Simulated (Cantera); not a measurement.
Source: NASA polynomial tables (part measured, part estimated), evaluated in Cantera. Values are per mole of reaction as written; species without (g) are pure solids or liquids, kept so even where they would boil at 1 bar.

### Question
Between 1250 and 2150 K, where is each reaction favourable under standard conditions?
- B2O3 = 2 B + O3(g)
- N2O(g) + B2O3 = 2 NO(g) + B2O2(g)

### Answer
- B2O3 = 2 B + O3(g): ΔG° is 1192 kJ at 1250 K and 1065 kJ at 2150 K; it stays positive (K < 1). ΔH° is 1365 kJ and ΔS° 140 J/K at 2150 K.
- N2O(g) + B2O3 = 2 NO(g) + B2O2(g): ΔG° is 455 kJ at 1250 K and 165 kJ at 2150 K; it stays positive (K < 1). ΔH° is 838 kJ and ΔS° 313 J/K at 2150 K.
